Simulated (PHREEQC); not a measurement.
Part of a PHREEQC output (ion-association model, wateq4f.dat) (species under 1e-09 mol/kgw left out):

```
Initial solution 1.

-----------------------------Solution composition------------------------------

	Elements           Molality       Moles

	N(-3)             7.400e-03   7.400e-03
	S(6)              7.400e-03   7.400e-03

----------------------------Description of solution----------------------------

                                       pH  =   2.386      Charge balance
                                       pe  =   4.000
                        Activity of water  =   1.000
                 Ionic strength (mol/kgw)  =   1.616e-02
                       Mass of water (kg)  =   1.000e+00
                 Total alkalinity (eq/kg)  =  -7.400e-03
                       Temperature (°C)  =  60.00
                  Electrical balance (eq)  =   2.538e-13
 Percent error, 100*(Cat-|An|)/(Cat+|An|)  =   0.00
                               Iterations  =   8
                                  Total H  = 1.110494e+02
                                  Total O  = 5.553582e+01

----------------------------Distribution of species----------------------------

                                               Log       Log       Log    mole V
   Species          Molality    Activity  Molality  Activity     Gamma  cm³/mol

   H+              4.619e-03   4.114e-03    -2.335    -2.386    -0.050      0.00
   H2O             5.551e+01   9.997e-01     1.744    -0.000     0.000     18.32
N(-3)         7.400e-03
   NH4+            7.163e-03   6.254e-03    -2.145    -2.204    -0.059     (0)
   NH4SO4-         2.374e-04   2.080e-04    -3.625    -3.682    -0.057     (0)
   NH3             7.834e-09   7.834e-09    -8.106    -8.106     0.000     (0)
S(6)          7.400e-03
   SO4-2           4.381e-03   2.582e-03    -2.358    -2.588    -0.230     (0)
   HSO4-           2.781e-03   2.432e-03    -2.556    -2.614    -0.058     (0)
   NH4SO4-         2.374e-04   2.080e-04    -3.625    -3.682    -0.057     (0)

------------------------------Saturation indices-------------------------------

  Phase               SI** log IAP   log K(333 K,   1 atm)

  H2(g)           -12.77    -16.06   -3.29  H2
  H2O(g)           -0.70     -0.00    0.70  H2O
  NH3(g)           -9.25     -8.11    1.14  NH3
  O2(g)           -47.09    -50.16   -3.06  O2

**For a gas, SI = log10(fugacity). Fugacity = pressure * phi / 1 atm.
  For ideal gases, phi = 1.
```

### Question
What share of the N does its main species hold, and what mean charge does dissolved N carry?

### Answer
NH4+ holds 97 % of the N; over all its species the charge per N is 0.94.

No solid was allowed to form. At this temperature some constants are extrapolated from 25 °C, and those without enthalpy data are left unchanged. Rows of some solids may be left out of the saturation table. The pe isn't typed and stays at its default of 4, so the indices of metals, sulfur and redox gases mean little. Solids whose constants lack an enthalpy keep their 25 °C log K in the table.
